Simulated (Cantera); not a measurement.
A freely propagating, adiabatic, planar premixed flame of C₂H₄ : O₂ : N₂ = 1 : 4.55 : 17.1 (molar parts), equivalence ratio 0.66, unburnt at 525 K and 0.290 bar; mixture-averaged transport, grid criteria slope 0.08 and curve 0.16, no radiation.

Cantera simulation using GRI-Mech 3.0 (53 species, 325 reactions); the numbers are that mechanism's predictions, not measurements. GRI-Mech 3.0 was tuned for natural gas; its chemistry of ethylene as a main component is partial and can be far from experiment. Burning velocities carry a grid error of a few per cent, more on coarse grids.

Q: What does this change do: C2H4 1 to 1.3 parts?

A: 
```json
[
 {"quantity": "laminar burning velocity", "before": "160 cm/s", "after": "212 cm/s"},
 {"quantity": "thermal thickness", "before": "0.954 mm", "after": "0.824 mm"},
 {"quantity": "peak x(O)", "before": "0.0111", "after": "0.0122"},
 {"quantity": "peak x(H₂)", "before": "0.00922", "after": "0.0159"},
 {"quantity": "peak x(CH₃)", "before": "0.000532", "after": "0.000911"},
 {"quantity": "peak x(H)", "before": "0.00904", "after": "0.0152"}
]
```

Q: What does this change do: O2 4.55 to 3.6 parts?

A: 
| quantity | before | after |
|---|---|---|
| laminar burning velocity | 160 cm/s | 153 cm/s |
| thermal thickness | 0.954 mm | 1.03 mm |
| peak x(O) | 0.0111 | 0.00861 |
| peak x(H₂) | 0.00922 | 0.0119 |
| peak x(CH₃) | 0.000532 | 0.000621 |
| peak x(H) | 0.00904 | 0.0112 |
